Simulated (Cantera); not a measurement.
A closed system holds: 1 mol SiO2, 0.5 mol CH4, 2.8 mol H2.

Method: chemical equilibrium by Gibbs-energy minimisation in Cantera with the NASA 1993 tables (ideal gas, pure condensed phases). Candidate condensed phases: C, C6H6, C7H8, C8H18, H2O, Si, SiC, SiO2; 123 gas species. Mutual solubility and eutectic melting of coexisting phases are not modelled. The tables hold silica as quartz up to 1696 K and as liquid above; real silica turns to tridymite and cristobalite and melts near 1996 K. Equilibrium is a limit: real reactors are often held back by kinetics, nucleation or transport.

What condenses at these points (T in °C, P in Pa): (1375, 100000); (1825, 1000); (1150, 1000000); (2050, 1000000); (2050, 320000); (1450, 32000); (2050, 1000)?


```json
[
 {"T (°C)": "1375", "P in Pa": "100000", "condensed phases": "SiC + SiO2", "Si condensed (%)": "99.6"},
 {"T (°C)": "1825", "P in Pa": "1000", "condensed phases": "gas only", "Si condensed (%)": "0.0"},
 {"T (°C)": "1150", "P in Pa": "1000000", "condensed phases": "C + SiC + SiO2", "Si condensed (%)": "100.0"},
 {"T (°C)": "2050", "P in Pa": "1000000", "condensed phases": "SiO2", "Si condensed (%)": "48.1"},
 {"T (°C)": "2050", "P in Pa": "320000", "condensed phases": "SiO2", "Si condensed (%)": "44.4"},
 {"T (°C)": "1450", "P in Pa": "32000", "condensed phases": "SiC + SiO2", "Si condensed (%)": "92.4"},
 {"T (°C)": "2050", "P in Pa": "1000", "condensed phases": "gas only", "Si condensed (%)": "0.0"}
]
```
